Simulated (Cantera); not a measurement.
Input (Python, Cantera) and output of one run.

```python
import numpy as np
import cantera as ct

gas_names = """
    O2 SO2
""".split()
cond_names = """
    Fe(a) FeO(s) FeS(c) Fe2O3(s) Fe3O4(s)
""".split()


# ... load() reads the species with a 1 bar reference pressure and builds the phases ...
species = {s.name: s for s in load("nasa_gas.yaml", gas_names) + load("nasa_condensed.yaml", cond_names)}
T = 1150
g = {n: (s.thermo.h(T) - T * s.thermo.s(T)) / (ct.gas_constant * T * np.log(10)) for n, s in species.items()}
valid = cond_names  # the entries whose range holds T


def stable(la, lb):
    # potentials (over RT ln 10) of the two non-metals from log10 p(O2) and log10 p(SO2) in bar
    mu = {}
    mu["O"] = (g["O2"] + la) / 2
    mu["S"] = (g["SO2"] + lb - 2 * mu["O"]) / 1
    cost = {}
    for n in valid:
        c = species[n].composition
        cost[n] = (g[n] - sum(c.get(e, 0) * m for e, m in mu.items())) / c["Fe"]
    return min(cost, key=cost.get)


results = []
for lb in [0, -1.9, -3.8, -5.7, -7.6, -9.5, -11.5, -13.4, -15.3, -17.2, -19.1, -21]:
    row = [stable(la, lb) for la in [-20, -18.6, -17.1, -15.7, -14.3, -12.9, -11.4, -10, -8.6, -7.1, -5.7, -4.3, -2.9, -1.4, 0]]
    results.append(row)
    print(f"{lb:6.1f}  " + " ".join(f"{valid.index(n):x}" for n in row))
print("key: " + ", ".join(f"{i:x} {n}" for i, n in enumerate(valid)))
```

It prints:

```
   0.0  2 2 2 2 2 2 4 4 4 3 3 3 3 3 3
  -1.9  2 2 2 2 2 4 4 4 4 3 3 3 3 3 3
  -3.8  2 2 2 2 2 4 4 4 4 3 3 3 3 3 3
  -5.7  2 2 2 2 1 4 4 4 4 3 3 3 3 3 3
  -7.6  2 2 2 1 1 4 4 4 4 3 3 3 3 3 3
  -9.5  2 2 1 1 1 4 4 4 4 3 3 3 3 3 3
 -11.5  0 0 1 1 1 4 4 4 4 3 3 3 3 3 3
 -13.4  0 0 1 1 1 4 4 4 4 3 3 3 3 3 3
 -15.3  0 0 1 1 1 4 4 4 4 3 3 3 3 3 3
 -17.2  0 0 1 1 1 4 4 4 4 3 3 3 3 3 3
 -19.1  0 0 1 1 1 4 4 4 4 3 3 3 3 3 3
 -21.0  0 0 1 1 1 4 4 4 4 3 3 3 3 3 3
key: 0 Fe(a), 1 FeO(s), 2 FeS(c), 3 Fe2O3(s), 4 Fe3O4(s)
```

Standard-state values (1 bar) from the NASA 1993 polynomials, evaluated with Cantera. FeO, FeS: taken at fixed stoichiometry. Part of the grid cannot be reached: there another gas would pass 10 bar, or a non-metal would condense.
